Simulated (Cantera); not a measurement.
Cantera with NASA thermochemical tables; ideal gases at 1 bar, condensed phases pure. Values are per mole of reaction as written; species without (g) are pure solids or liquids, kept so even where they would boil at 1 bar. NbO: taken at fixed stoichiometry.

H2(g) + 2 NbO → 2 Nb + H2O2(g)

| T (K) | ΔH° (kJ) | ΔS° (J/K) | ΔG° (kJ) | log10 K |
|---|---|---|---|---|
| 1473 | ? | ? | ? | ? |
| 1573 | 682.3 | 56.3 | 593.8 | -19.72 |
| 1673 | 680.8 | 55.3 | 588.2 | -18.37 |
| 1773 | ? | ? | ? | ? |
| 1873 | 677.9 | 53.7 | 577.3 | -16.10 |

What belongs in the gaps?


- 1473, ΔH° (kJ): 683.8
- 1473, ΔS° (J/K): 57.3
- 1473, ΔG° (kJ): 599.5
- 1473, log10 K: -21.26
- 1773, ΔH° (kJ): 679.3
- 1773, ΔS° (J/K): 54.5
- 1773, ΔG° (kJ): 582.8
- 1773, log10 K: -17.17
